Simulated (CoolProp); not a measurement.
A single-stage vapour-compression cycle with the fluid: evaporating at 306.15 K (dew point), condensing at 365.15 K (bubble point), superheat 2 K, subcooling 0 K, compressor efficiency 0.65, no pressure losses. The same conditions are run with several fluids, on thermodynamics alone (safety and materials aside).

Model: reference Helmholtz-energy equation of state of each fluid (acetone: Lemmon 2006; R1234ze(E): Thol 2016; cyclohexane: Zhou 2014; R1224YDZ: Akasaka 2023; vinyl chloride: Thol 2022; 1,2-dichloroethane: Thol 2015), in CoolProp.

Problem. Rank acetone, R1234ze(E), cyclohexane, R1224YDZ, vinyl chloride, 1,2-dichloroethane by cooling COP, highest first.

Solution. 1,2-dichloroethane (2.90), acetone (2.83), cyclohexane (2.71), vinyl chloride (2.58), R1224YDZ (2.27), R1234ze(E) (1.76)

| fluid | pressure ratio | discharge temperature (K) | refrigerating effect (kJ/kg) | volumetric capacity (kJ/m³) |
|---|---|---|---|---|
| acetone | 7.03 | 408.7 | 396 | 397 |
| R1234ze(E) | 4.09 | 375.7 | 68.7 | 2260 |
| cyclohexane | 7.61 | 377.5 | 270 | 165 |
| R1224YDZ | 5.00 | 368.6 | 88.7 | 1080 |
| vinyl chloride | 3.98 | 410.6 | 219 | 2920 |
| 1,2-dichloroethane | 8.63 | 416.5 | 273 | 162 |
